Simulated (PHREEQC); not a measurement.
PHREEQC input (ion-association model, phreeqc.dat):

```
SOLUTION 1
  temp 20
  units mmol/kgw
  pH 7 charge
  N(5) 5
  Cu(2) 2.5
  Cl 0.056
  S(6) 6.2
  Na 12.4
END
```

Output (species under 1e-08 mol/kgw left out):

```
Initial solution 1.

-----------------------------Solution composition------------------------------

	Elements           Molality       Moles

	Cl                5.600e-05   5.600e-05
	Cu(2)             2.500e-03   2.500e-03
	N(5)              5.000e-03   5.000e-03
	Na                1.240e-02   1.240e-02
	S(6)              6.200e-03   6.200e-03

----------------------------Description of solution----------------------------

                                       pH  =   4.406      Charge balance
                                       pe  =   4.000
    Specific Conductance (µS/cm,  20°C)  = 1572
                        Density (g/cm³)  =   0.99939
                               Volume (L)  =   1.00197
                        Activity of water  =   1.000
                 Ionic strength (mol/kgw)  =   2.321e-02
                       Mass of water (kg)  =   1.000e+00
                 Total alkalinity (eq/kg)  =  -5.600e-05
                       Temperature (°C)  =  20.00
                  Electrical balance (eq)  =   8.396e-12
 Percent error, 100*(Cat-|An|)/(Cat+|An|)  =   0.00
                               Iterations  =   9
                                  Total H  = 1.110125e+02
                                  Total O  = 5.554602e+01

----------------------------Distribution of species----------------------------

                                               Log       Log       Log    mole V
   Species          Molality    Activity  Molality  Activity     Gamma  cm³/mol

   H+              4.437e-05   3.926e-05    -4.353    -4.406    -0.053      0.00
   H2O             5.551e+01   9.996e-01     1.744    -0.000     0.000     18.05
Cl            5.600e-05
   Cl-             5.587e-05   4.813e-05    -4.253    -4.318    -0.065     18.02
   CuCl+           1.260e-07   1.087e-07    -6.899    -6.964    -0.064      2.14
Cu(2)         2.500e-03
   Cu+2            1.859e-03   1.077e-03    -2.731    -2.968    -0.237    -26.25
   CuSO4           6.408e-04   6.442e-04    -3.193    -3.191     0.002     12.42
   CuOH+           3.178e-07   2.741e-07    -6.498    -6.562    -0.064     (0)
   CuCl+           1.260e-07   1.087e-07    -6.899    -6.964    -0.064      2.14
   Cu2(OH)2+2      3.556e-08   1.984e-08    -7.449    -7.702    -0.253     (0)
   Cu(OH)2         1.450e-08   1.458e-08    -7.839    -7.836     0.002     (0)
N(5)          5.000e-03
   NO3-            5.000e-03   4.285e-03    -2.301    -2.368    -0.067     29.09
Na            1.240e-02
   Na+             1.222e-02   1.059e-02    -1.913    -1.975    -0.062     -1.59
   NaSO4-          1.794e-04   1.560e-04    -3.746    -3.807    -0.061     14.91
S(6)          6.200e-03
   SO4-2           5.368e-03   3.035e-03    -2.270    -2.518    -0.248     14.23
   CuSO4           6.408e-04   6.442e-04    -3.193    -3.191     0.002     12.42
   NaSO4-          1.794e-04   1.560e-04    -3.746    -3.807    -0.061     14.91
   HSO4-           1.205e-05   1.041e-05    -4.919    -4.982    -0.063     40.01

------------------------------Saturation indices-------------------------------

  Phase               SI** log IAP   log K(293 K,   1 atm)

  H2(g)           -16.85    -19.94   -3.09  H2
  H2O(g)           -1.63     -0.00    1.63  H2O
  Halite           -7.86     -6.29    1.57  NaCl
  O2(g)           -51.29    -54.14   -2.85  O2

**For a gas, SI = log10(fugacity). Fugacity = pressure * phi / 1 atm.
  For ideal gases, phi = 1.
```

No solid was allowed to form. Rows of some solids may be left out of the saturation table. The pe isn't typed and stays at its default of 4, so the indices of metals, sulfur and redox gases mean little.
